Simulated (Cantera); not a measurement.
Feed: 1 mol CuO, 2.1 mol C, 2.1 mol N2, 1.1 mol CO, at 850 °C and 170000 Pa.

Method: chemical equilibrium by Gibbs-energy minimisation in Cantera with the NASA 1993 tables (ideal gas, pure condensed phases). Candidate condensed phases: C, Cu, CuO, Cu2O; 27 gas species. Equilibrium is a limit: real reactors are often held back by kinetics, nucleation or transport.

Base state: N2 0.511, CO 0.467, CO2 0.0223 (mole fractions); condensed: C(graphite) + Cu(s).

### Question
What changes in the equilibrium state with this change: pressure from 170000 Pa to 10000 Pa?

### Answer
```
species           before    after
----------------  ------  -------
N2                 0.511    0.501
CO                 0.467    0.498
CO2               0.0223  0.00149
C(graphite), mol    1.19     1.11
Cu(s), mol          1.00     1.00
```
